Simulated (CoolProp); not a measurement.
A simple Rankine cycle with diethyl ether: condensing at 315.15 K, boiler at 0.817 MPa, turbine inlet 385.2 K, turbine efficiency 0.7, pump efficiency 0.6, no recuperator. Each further row changes one setting.

The numbers come from the reference Helmholtz-energy equation of state, Thol 2014 in CoolProp.

| case | thermal efficiency (%) | net work (kJ/kg) | heat in (kJ/kg) | turbine exit temperature (K) | volume ratio over the turbine |
|---|---|---|---|---|---|
| as stated | 9.9 | (withheld) | 455 | 347.1 | 6.59 |
| turbine inlet 405.2 K | 9.8 | 48.8 | (withheld) | (withheld) | 6.41 |
| condensing temperature 307.15 K | 11.0 | (withheld) | 474 | 342.6 | (withheld) |
| boiler pressure 0.572 MPa | 8.2 | (withheld) | 466 | (withheld) | 4.42 |
| turbine efficiency 0.6 | 8.4 | 38.3 | 455 | 350.7 | 6.67 |

**Question.** Some entries are withheld; supply them.

**Answer.** 
- as stated, net work (kJ/kg): 45.0
- turbine inlet 405.2 K, heat in (kJ/kg): 499
- turbine inlet 405.2 K, turbine exit temperature (K): 368.8
- condensing temperature 307.15 K, net work (kJ/kg): 51.9
- condensing temperature 307.15 K, volume ratio over the turbine: 8.64
- boiler pressure 0.572 MPa, net work (kJ/kg): 38.2
- boiler pressure 0.572 MPa, turbine exit temperature (K): 356.7
